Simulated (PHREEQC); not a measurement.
Part of a PHREEQC output (ion-association model, phreeqc.dat) (species under 1e-09 mol/kgw left out):

```
Initial solution 1.

-----------------------------Solution composition------------------------------

	Elements           Molality       Moles

	Ca                6.400e-04   6.400e-04
	Cl                8.480e-03   8.480e-03
	N(5)              3.400e-02   3.400e-02
	Na                7.200e-03   7.200e-03
	Pb                1.700e-02   1.700e-02

----------------------------Description of solution----------------------------

                                       pH  =   4.872      Charge balance
                                       pe  =   4.000
    Specific Conductance (µS/cm,  43°C)  = 5847
                        Density (g/cm³)  =   0.99620
                               Volume (L)  =   1.00996
                        Activity of water  =   0.999
                 Ionic strength (mol/kgw)  =   5.092e-02
                       Mass of water (kg)  =   1.000e+00
                 Total alkalinity (eq/kg)  =  -3.163e-17
                       Temperature (°C)  =  43.00
                  Electrical balance (eq)  =  -1.093e-14
 Percent error, 100*(Cat-|An|)/(Cat+|An|)  =  -0.00
                               Iterations  =   6
                                  Total H  = 1.110125e+02
                                  Total O  = 5.560823e+01

----------------------------Distribution of species----------------------------

                                               Log       Log       Log    mole V
   Species          Molality    Activity  Molality  Activity     Gamma  cm³/mol

   H+              1.582e-05   1.343e-05    -4.801    -4.872    -0.071      0.00
   OH-             3.285e-09   2.644e-09    -8.483    -8.578    -0.094     -3.50
   H2O             5.551e+01   9.989e-01     1.744    -0.000     0.000     18.18
Ca            6.400e-04
   Ca+2            6.400e-04   2.940e-04    -3.194    -3.532    -0.338    -17.52
Cl            8.480e-03
   Cl-             6.370e-03   5.146e-03    -2.196    -2.289    -0.093     18.50
   PbCl+           2.090e-03   1.702e-03    -2.680    -2.769    -0.089      8.61
   PbCl2           9.994e-06   1.011e-05    -5.000    -4.995     0.005     36.13
   PbCl3-          5.633e-08   4.590e-08    -7.249    -7.338    -0.089     67.81
N(5)          3.400e-02
   NO3-            3.151e-02   2.519e-02    -1.502    -1.599    -0.097     31.02
   PbNO3+          2.495e-03   2.033e-03    -2.603    -2.692    -0.089     (0)
Na            7.200e-03
   Na+             7.200e-03   5.893e-03    -2.143    -2.230    -0.087     -0.48
Pb            1.700e-02
   Pb+2            1.238e-02   5.455e-03    -1.907    -2.263    -0.356    -15.20
   PbNO3+          2.495e-03   2.033e-03    -2.603    -2.692    -0.089     (0)
   PbCl+           2.090e-03   1.702e-03    -2.680    -2.769    -0.089      8.61
   PbCl2           9.994e-06   1.011e-05    -5.000    -4.995     0.005     36.13
   PbOH+           9.709e-06   7.910e-06    -5.013    -5.102    -0.089     (0)
   Pb2OH+3         6.110e-06   9.661e-07    -5.214    -6.015    -0.801     (0)
   PbCl3-          5.633e-08   4.590e-08    -7.249    -7.338    -0.089     67.81

------------------------------Saturation indices-------------------------------

  Phase               SI** log IAP   log K(316 K,   1 atm)

  H2(g)           -17.84    -20.97   -3.13  H2
  H2O(g)           -1.07     -0.00    1.07  H2O
  Halite           -6.10     -4.52    1.58  NaCl
  O2(g)           -41.97    -44.97   -3.00  O2
  Pb(OH)2          -0.09      7.48    7.57  Pb(OH)2

**For a gas, SI = log10(fugacity). Fugacity = pressure * phi / 1 atm.
  For ideal gases, phi = 1.
```

**Question.** What share of the Pb does its main species hold, and what mean charge does dissolved Pb carry?

**Answer.** Pb+2 holds 73 % of the Pb; over all its species the charge per Pb is 1.73.

Precipitation was switched off in this run. Species that the database lacks are ignored. At this temperature some constants are extrapolated from 25 °C, and those without enthalpy data are left unchanged. Rows of some solids may be left out of the saturation table. The pe isn't typed and stays at its default of 4, so the indices of metals, sulfur and redox gases mean little. The printed conductance leaves out ions that have no diffusion coefficient in the database. Solids whose constants lack an enthalpy keep their 25 °C log K in the table.
